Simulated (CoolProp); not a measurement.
A single-stage vapour-compression cycle with the fluid: evaporating at 220.15 K (dew point), condensing at 243.15 K (bubble point), superheat 2 K, subcooling 5 K, compressor efficiency 0.8, no pressure losses. The same conditions are run with several fluids, on thermodynamics alone (safety and materials aside).

Values from CoolProp's reference Helmholtz-energy equation of state of each fluid (hydrogen chloride: Thol 2018; R22: Kamei 1995; fluoroethane (R161): Wu 2012; 1-butene: Lemmon 2005; R142b: Lemmon 2006; vinyl chloride: Thol 2022).

| fluid | cooling COP | pressure ratio | discharge temperature (K) | refrigerating effect (kJ/kg) | volumetric capacity (kJ/m³) |
|---|---|---|---|---|---|
| hydrogen chloride | 6.86 | 2.31 | 292.2 | 376 | 3770 |
| R22 | 7.17 | 2.97 | 276.6 | 223 | 589 |
| fluoroethane (R161) | 7.20 | 3.01 | 275.8 | 408 | 509 |
| 1-butene | 7.30 | 3.48 | 264.7 | 399 | 127 |
| R142b | 7.29 | 3.56 | 265.7 | 227 | 140 |
| vinyl chloride | 7.14 | 3.44 | 288.3 | 361 | 178 |
